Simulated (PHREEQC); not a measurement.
PHREEQC input (ion-association model, phreeqc.dat):

```
SOLUTION 1
  temp 72
  pressure 10
  units mol/kgw
  pH 7 charge
  F 0.28
  N(-3) 0.11
  K 0.17
END
```

Output (species under 1e-10 mol/kgw left out):

```
Initial solution 1.

-----------------------------Solution composition------------------------------

	Elements           Molality       Moles

	F                 2.800e-01   2.800e-01
	K                 1.700e-01   1.700e-01
	N(-3)             1.100e-01   1.100e-01

----------------------------Description of solution----------------------------

                                       pH  =   6.175      Charge balance
                                       pe  =   4.000
    Specific Conductance (µS/cm,  72°C)  = 60563
                        Density (g/cm³)  =   0.98735
                               Volume (L)  =   1.02694
                        Activity of water  =   0.990
                 Ionic strength (mol/kgw)  =   2.791e-01
                       Mass of water (kg)  =   1.000e+00
                 Total alkalinity (eq/kg)  =  -1.345e-15
                       Temperature (°C)  =  72.00
                           Pressure (atm)  = 10.00
                  Electrical balance (eq)  =  -3.732e-15
 Percent error, 100*(Cat-|An|)/(Cat+|An|)  =  -0.00
                               Iterations  =   5
                                  Total H  = 1.114524e+02
                                  Total O  = 5.550622e+01

----------------------------Distribution of species----------------------------

                                               Log       Log       Log    mole V
   Species          Molality    Activity  Molality  Activity     Gamma  cm³/mol

   H+              8.686e-07   6.683e-07    -6.061    -6.175    -0.114      0.00
   OH-             4.044e-07   2.657e-07    -6.393    -6.576    -0.182     -3.31
   H2O             5.551e+01   9.905e-01     1.744    -0.004     0.000     18.44
F             2.800e-01
   F-              2.786e-01   1.830e-01    -0.555    -0.738    -0.182     -1.52
   HF2-            5.096e-04   3.635e-04    -3.293    -3.440    -0.147     23.18
   HF              4.284e-04   4.568e-04    -3.368    -3.340     0.028     13.78
K             1.700e-01
   K+              1.700e-01   1.128e-01    -0.770    -0.948    -0.178     10.38
N(-3)         1.100e-01
   NH4+            1.091e-01   6.804e-02    -0.962    -1.167    -0.205     18.54
   NH3             9.384e-04   1.001e-03    -3.028    -3.000     0.028     24.60

------------------------------Saturation indices-------------------------------

  Phase               SI** log IAP   log K(345 K,  10 atm)

  H2(g)           -20.54    -23.68   -3.14  H2
  H2O(g)           -0.48     -0.00    0.48  H2O
  NH3(g)           -3.97     -3.00    0.97  NH3
  O2(g)           -28.84    -31.93   -3.10  O2

**For a gas, SI = log10(fugacity). Fugacity = pressure * phi / 1 atm.
  For ideal gases, phi = 1.
```

No solid was allowed to form. Complexes and solids missing from the database can't appear. Away from 25 °C the constants follow the database's enthalpies or fits; those with neither stay at their 25 °C values. Rows of some solids may be left out of the saturation table. The pe isn't typed and stays at its default of 4, so the indices of metals, sulfur and redox gases mean little. Solids whose constants lack an enthalpy keep their 25 °C log K in the table.
